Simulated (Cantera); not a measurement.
An adiabatic, constant-pressure homogeneous reactor starts with 7.75 % C2H4, 19.4 % O2, 72.9 % N2, equivalence ratio 1.2, at 1025 K and 4.44 atm.

Computed with Cantera and GRI-Mech 3.0 (53 species, 325 reactions). GRI-Mech 3.0 was tuned for natural gas; its chemistry of ethylene as a main component is partial and can be far from experiment.

**Question.** Predict: time of steepest temperature rise; temperature at 0.700 s; equilibrium temperature; x(O2) at 0.700 s; x(H2O) at 0.700 s; x(NO) at 0.700 s.

**Answer.** 
| Property | Value |
|---|---|
| time of steepest temperature rise | 80.1 ms |
| temperature at 0.700 s | 2777 K |
| equilibrium temperature | 2777 K |
| x(O2) at 0.700 s | 0.00434 (gas-phase equilibrium 0.00434) |
| x(H2O) at 0.700 s | 0.123 (gas-phase equilibrium 0.123) |
| x(NO) at 0.700 s | 0.00480 (gas-phase equilibrium 0.00480) |
